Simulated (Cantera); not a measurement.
## Dilute partial oxidation

A perfectly stirred reactor is fed with C2H6 : O2 : N2 = 0.021 : 0.02 : 1 (molar parts), equivalence ratio 3.7, at 400000 Pa; it is held at 1425 K, and followed from long to short residence time.

Detailed kinetics in Cantera: GRI-Mech 3.0 (53 species, 325 reactions). The temperature is held fixed by assumption; the heat of reaction is taken as removed at once.

```
τ (s)      x C2H6      x O2     x HCO     x C2H    x H2O2    x CH2O     x N2O
-------  --------  --------  --------  --------  --------  --------  --------
5.7       1.40e-5  0.000104  2.14e-10  2.89e-10  2.40e-10   6.93e-7  3.10e-10
0.99      4.05e-5  0.000282  7.12e-10  5.93e-10   1.05e-9   2.08e-6   1.11e-9
0.17     0.000107  0.000648   3.23e-9   1.33e-9   4.12e-9   5.56e-6   2.99e-9
0.030    0.000278   0.00141   1.65e-8   2.82e-9   1.44e-8   1.52e-5   6.37e-9
0.0052   0.000792   0.00309   9.22e-8   5.35e-9   5.24e-8   4.75e-5   1.16e-8
0.00090   0.00245   0.00690   4.47e-7   8.06e-9   2.63e-7  0.000163   1.47e-8
0.00016   0.00794    0.0141   9.27e-7   4.65e-9   1.55e-6  0.000410   8.20e-9
```
x: mole fraction; the columns are a selection and need not sum to one.
